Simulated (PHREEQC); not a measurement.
Part of a PHREEQC output (ion-association model, wateq4f.dat) (species under 1e-09 mol/kgw left out):

```
Initial solution 1.

-----------------------------Solution composition------------------------------

	Elements           Molality       Moles

	F                 3.800e-02   3.800e-02
	K                 5.800e-03   5.800e-03
	N(-3)             8.600e-03   8.600e-03
	Si                4.300e-03   4.300e-03

----------------------------Description of solution----------------------------

                                       pH  =   3.564      Charge balance
                                       pe  =   4.000
                        Activity of water  =   0.999
                 Ionic strength (mol/kgw)  =   1.846e-02
                       Mass of water (kg)  =   1.000e+00
                 Total alkalinity (eq/kg)  =  -2.360e-02
                       Temperature (°C)  =  85.00
                  Electrical balance (eq)  =   1.649e-14
 Percent error, 100*(Cat-|An|)/(Cat+|An|)  =   0.00
                               Iterations  =   7
                                  Total H  = 1.110576e+02
                                  Total O  = 5.550840e+01

----------------------------Distribution of species----------------------------

                                               Log       Log       Log    mole V
   Species          Molality    Activity  Molality  Activity     Gamma  cm³/mol

   H+              3.103e-04   2.731e-04    -3.508    -3.564    -0.056      0.00
   OH-             1.294e-09   1.108e-09    -8.888    -8.956    -0.068     (0)
   H2O             5.551e+01   9.994e-01     1.744    -0.000     0.000     18.60
F             3.800e-02
   HF              8.004e-03   8.038e-03    -2.097    -2.095     0.002     (0)
   F-              6.964e-03   5.960e-03    -2.157    -2.225    -0.068     (0)
   SiF6-2          3.755e-03   2.086e-03    -2.425    -2.681    -0.255     (0)
   HF2-            2.361e-04   2.020e-04    -3.627    -3.695    -0.068     (0)
   H2F2            1.546e-05   1.552e-05    -4.811    -4.809     0.002     (0)
K             5.800e-03
   K+              5.800e-03   4.967e-03    -2.237    -2.304    -0.067     (0)
N(-3)         8.600e-03
   NH4+            8.599e-03   7.388e-03    -2.066    -2.131    -0.066     (0)
   NH3             5.104e-07   5.104e-07    -6.292    -6.292     0.000     (0)
Si            4.300e-03
   SiF6-2          3.755e-03   2.086e-03    -2.425    -2.681    -0.255     (0)
   H4SiO4          5.452e-04   5.475e-04    -3.263    -3.262     0.002     (0)
   H3SiO4-         1.486e-09   1.276e-09    -8.828    -8.894    -0.066     (0)

------------------------------Saturation indices-------------------------------

  Phase               SI** log IAP   log K(358 K,   1 atm)

  Chalcedony       -0.29     -3.26   -2.97  SiO2
  Cristobalite     -0.35     -3.26   -2.91  SiO2
  H2(g)           -15.13    -18.49   -3.37  H2
  H2O(g)           -0.22     -0.00    0.22  H2O
  NH3(g)           -7.06     -6.29    0.77  NH3
  O2(g)           -36.16    -39.27   -3.11  O2
  Quartz           -0.02     -3.26   -3.24  SiO2
  Silicagel        -0.79     -3.26   -2.47  SiO2
  SiO2(a)          -0.96     -3.26   -2.30  SiO2

**For a gas, SI = log10(fugacity). Fugacity = pressure * phi / 1 atm.
  For ideal gases, phi = 1.
```

What share of the Si does its main species hold, and what mean charge does dissolved Si carry?

SiF6-2 holds 87 % of the Si; over all its species the charge per Si is -1.75.

Precipitation was switched off in this run. Species that the database lacks are ignored. At this temperature some constants are extrapolated from 25 °C, and those without enthalpy data are left unchanged. SiF6-2 is the database's only silicon fluoride. Rows of some solids may be left out of the saturation table. The pe isn't typed and stays at its default of 4, so the indices of metals, sulfur and redox gases mean little. Solids whose constants lack an enthalpy keep their 25 °C log K in the table.
